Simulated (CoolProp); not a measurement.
A simple Rankine cycle with diethyl ether: condensing at 305.15 K, boiler at 2 MPa, turbine inlet 431.6 K, turbine efficiency 0.9, pump efficiency 0.7, no recuperator. Each further row changes one setting.

The numbers come from the reference Helmholtz-energy equation of state, Thol 2014 in CoolProp.

```csv
case,thermal efficiency (%),net work (kJ/kg),heat in (kJ/kg),turbine exit temperature (K),volume ratio over the turbine
as stated,18.6,99.3,535,347.3,25.8
turbine inlet 451.6 K,18.5,109,589,371.5,23.6
condensing temperature 297.15 K,…,109,…,341.2,34.4
boiler pressure 1.4 MPa,…,95.8,562,363.9,15.7
turbine efficiency 0.8,16.4,87.8,535,353.6,26.4
```

Q: Complete the blanks.

A: 
- condensing temperature 297.15 K, thermal efficiency (%): 19.7
- condensing temperature 297.15 K, heat in (kJ/kg): 553
- boiler pressure 1.4 MPa, thermal efficiency (%): 17.0
